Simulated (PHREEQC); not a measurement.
Part of a PHREEQC output (ion-association model, phreeqc.dat) (species under 1e-09 mol/kgw left out):

```
Initial solution 1.

-----------------------------Solution composition------------------------------

	Elements           Molality       Moles

	Cl                1.080e-01   1.080e-01
	Fe(2)             5.400e-02   5.400e-02

----------------------------Description of solution----------------------------

                                       pH  =   5.607      Charge balance
                                       pe  =   4.000
    Specific Conductance (µS/cm,  25°C)  = 10079
                        Density (g/cm³)  =   1.00302
                               Volume (L)  =   1.00381
                        Activity of water  =   0.997
                 Ionic strength (mol/kgw)  =   1.569e-01
                       Mass of water (kg)  =   1.000e+00
                 Total alkalinity (eq/kg)  =   1.057e-11
                       Temperature (°C)  =  25.00
                  Electrical balance (eq)  =   8.947e-10
 Percent error, 100*(Cat-|An|)/(Cat+|An|)  =   0.00
                               Iterations  =   5
                                  Total H  = 1.110124e+02
                                  Total O  = 5.550622e+01

----------------------------Distribution of species----------------------------

                                               Log       Log       Log    mole V
   Species          Molality    Activity  Molality  Activity     Gamma  cm³/mol

   H+              3.064e-06   2.473e-06    -5.514    -5.607    -0.093      0.00
   OH-             5.619e-09   4.081e-09    -8.250    -8.389    -0.139     -3.59
   H2O             5.551e+01   9.973e-01     1.744    -0.001     0.000     18.07
Cl            1.080e-01
   Cl-             1.054e-01   7.736e-02    -0.977    -1.112    -0.135     18.41
   FeCl+           2.551e-03   1.932e-03    -2.593    -2.714    -0.121     (0)
Fe(2)         5.400e-02
   Fe+2            5.145e-02   1.809e-02    -1.289    -1.742    -0.454    -21.33
   FeCl+           2.551e-03   1.932e-03    -2.593    -2.714    -0.121     (0)
   FeOH+           3.058e-06   2.307e-06    -5.514    -5.637    -0.122     (0)

------------------------------Saturation indices-------------------------------

  Phase               SI** log IAP   log K(298 K,   1 atm)

  H2(g)           -19.26    -22.36   -3.10  H2
  H2O(g)           -1.50     -0.00    1.50  H2O
  O2(g)           -44.76    -47.66   -2.89  O2

**For a gas, SI = log10(fugacity). Fugacity = pressure * phi / 1 atm.
  For ideal gases, phi = 1.
```

What share of the Cl does its main species hold, and what mean charge does dissolved Cl carry?

Cl- holds 98 % of the Cl; over all its species the charge per Cl is -0.95.

No solid was allowed to form. Rows of some solids may be left out of the saturation table. The pe isn't typed and stays at its default of 4, so the indices of metals, sulfur and redox gases mean little.
